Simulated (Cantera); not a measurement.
What does this Cantera script print?

```python
import numpy as np
import cantera as ct

gas_names = """
    NbO2 O3 H OH H2 H2O2
""".split()
cond_names = """
    NbO(s) NbO(L) Nb2O5(s) Nb2O5(L)
""".split()


# ... load() reads the species with a 1 bar reference pressure and builds the phases ...
species = {s.name: s for s in load("nasa_gas.yaml", gas_names) + load("nasa_condensed.yaml", cond_names)}
# Each term lists the table entries of one substance; the one whose range holds T is used.
reactions = {
    '3 NbO2(g) = O3(g) + 3 NbO':
        [(-3, ['NbO2']), (1, ['O3']), (3, ['NbO(s)', 'NbO(L)'])],
    'NbO2(g) + H(g) = NbO + OH(g)':
        [(-1, ['NbO2']), (-1, ['H']), (1, ['NbO(s)', 'NbO(L)']), (1, ['OH'])],
    'H2(g) + 2 Nb2O5 = 4 NbO2(g) + H2O2(g)':
        [(-1, ['H2']), (-2, ['Nb2O5(s)', 'Nb2O5(L)']), (4, ['NbO2']), (1, ['H2O2'])],
}


def pick(names, T):
    return next(species[n] for n in names if species[n].thermo.min_temp <= T <= species[n].thermo.max_temp)


results = []
for label, terms in reactions.items():
    print(label)
    print("     T/K   dH/kJ  dS/(J/K)   dG/kJ   log10 K")
    for T in [1550, 1600, 1650, 1700, 1750, 1800, 1850, 1900, 1950]:
        used = [(nu, pick(names, T)) for nu, names in terms]
        dH = sum(nu * s.thermo.h(T) for nu, s in used) / 1e6
        dS = sum(nu * s.thermo.s(T) for nu, s in used) / 1e3
        dG = dH - T * dS / 1e3
        logK = -dG * 1e6 / (ct.gas_constant * T * np.log(10))
        results.append((label, T, dH, dS, dG, logK, [s.name for _, s in used]))
        print(f"{T:8g} {dH:8.1f} {dS:8.1f} {dG:8.1f} {logK:8.2f}")
```

Output:

```
3 NbO2(g) = O3(g) + 3 NbO
     T/K   dH/kJ  dS/(J/K)   dG/kJ   log10 K
    1550   -464.3   -377.2    120.3    -4.06
    1600   -461.4   -375.3    139.2    -4.54
    1650   -458.3   -373.4    157.9    -5.00
    1700   -455.2   -371.6    176.5    -5.42
    1750   -451.9   -369.7    195.0    -5.82
    1800   -448.5   -367.8    213.5    -6.19
    1850   -445.1   -365.9    231.8    -6.55
    1900   -441.5   -364.0    250.1    -6.87
    1950   -437.8   -362.0    268.2    -7.18
NbO2(g) + H(g) = NbO + OH(g)
     T/K   dH/kJ  dS/(J/K)   dG/kJ   log10 K
    1550   -390.3   -148.5   -160.2     5.40
    1600   -389.7   -148.1   -152.8     4.99
    1650   -389.1   -147.7   -145.4     4.60
    1700   -388.4   -147.3   -138.0     4.24
    1750   -387.7   -146.9   -130.6     3.90
    1800   -387.0   -146.5   -123.3     3.58
    1850   -386.2   -146.1   -116.0     3.27
    1900   -385.5   -145.7   -108.7     2.99
    1950   -384.6   -145.2   -101.4     2.72
H2(g) + 2 Nb2O5 = 4 NbO2(g) + H2O2(g)
     T/K   dH/kJ  dS/(J/K)   dG/kJ   log10 K
    1550   2746.6    772.8   1548.8   -52.19
    1600   2741.7    769.6   1510.3   -49.30
    1650   2736.8    766.6   1471.9   -46.60
    1700   2731.9    763.7   1433.6   -44.05
    1750   2727.0    760.9   1395.5   -41.65
    1800   2511.8    640.3   1359.3   -39.45
    1850   2501.0    634.4   1327.4   -37.48
    1900   2490.2    628.6   1295.9   -35.62
    1950   2479.5    623.0   1264.6   -33.87
```

Standard-state values (1 bar) from the NASA 1993 polynomials, evaluated with Cantera. NbO: taken at fixed stoichiometry. Condensed species are held in their standard states even where they would react or evaporate.
